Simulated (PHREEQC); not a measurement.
Part of a PHREEQC output (ion-association model, phreeqc.dat) (species under 1e-09 mol/kgw left out):

```
Initial solution 1.

-----------------------------Solution composition------------------------------

	Elements           Molality       Moles

	C(4)              3.400e-03   3.400e-03
	F                 6.600e-05   6.600e-05
	K                 3.300e-05   3.300e-05
	Na                3.400e-03   3.400e-03

----------------------------Description of solution----------------------------

                                       pH  =   8.120      Charge balance
                                       pe  =   4.000
    Specific Conductance (µS/cm,  20°C)  = 277
                        Density (g/cm³)  =   0.99841
                               Volume (L)  =   1.00188
                        Activity of water  =   1.000
                 Ionic strength (mol/kgw)  =   3.448e-03
                       Mass of water (kg)  =   1.000e+00
                 Total alkalinity (eq/kg)  =   3.367e-03
                       Total CO2 (mol/kg)  =   3.400e-03
                       Temperature (°C)  =  20.00
                  Electrical balance (eq)  =   4.735e-17
 Percent error, 100*(Cat-|An|)/(Cat+|An|)  =   0.00
                               Iterations  =   8
                                  Total H  = 1.110158e+02
                                  Total O  = 5.551636e+01

----------------------------Distribution of species----------------------------

                                               Log       Log       Log    mole V
   Species          Molality    Activity  Molality  Activity     Gamma  cm³/mol

   OH-             9.613e-07   9.016e-07    -6.017    -6.045    -0.028     -4.30
   H+              8.047e-09   7.592e-09    -8.094    -8.120    -0.025      0.00
   H2O             5.551e+01   9.999e-01     1.744    -0.000     0.000     18.05
C(4)          3.400e-03
   HCO3-           3.314e-03   3.115e-03    -2.480    -2.507    -0.027     24.31
   CO2             5.694e-05   5.698e-05    -4.245    -4.244     0.000     34.19
   CO3-2           2.214e-05   1.728e-05    -4.655    -4.762    -0.108     -5.64
   NaHCO3          5.741e-06   5.746e-06    -5.241    -5.241     0.000      1.80
   NaCO3-          8.455e-07   7.935e-07    -6.073    -6.100    -0.028     -1.51
F             6.600e-05
   F-              6.589e-05   6.180e-05    -4.181    -4.209    -0.028     -1.36
   NaF             1.132e-07   1.133e-07    -6.946    -6.946     0.000      7.06
K             3.300e-05
   K+              3.300e-05   3.096e-05    -4.481    -4.509    -0.028      8.86
Na            3.400e-03
   Na+             3.393e-03   3.187e-03    -2.469    -2.497    -0.027     -1.72
   NaHCO3          5.741e-06   5.746e-06    -5.241    -5.241     0.000      1.80
   NaCO3-          8.455e-07   7.935e-07    -6.073    -6.100    -0.028     -1.51
   NaF             1.132e-07   1.133e-07    -6.946    -6.946     0.000      7.06

------------------------------Saturation indices-------------------------------

  Phase               SI** log IAP   log K(293 K,   1 atm)

  CO2(g)           -2.84     -4.24   -1.41  CO2
  H2(g)           -24.28    -27.37   -3.09  H2
  H2O(g)           -1.63     -0.00    1.63  H2O
  O2(g)           -36.43    -39.29   -2.85  O2

**For a gas, SI = log10(fugacity). Fugacity = pressure * phi / 1 atm.
  For ideal gases, phi = 1.
```

Task: What share of the C does its main species hold, and what mean charge does dissolved C carry?

Result: HCO3- holds 97 % of the C; over all its species the charge per C is -0.99.

No solid was allowed to form. Rows of some solids may be left out of the saturation table. The pe isn't typed and stays at its default of 4, so the indices of metals, sulfur and redox gases mean little.
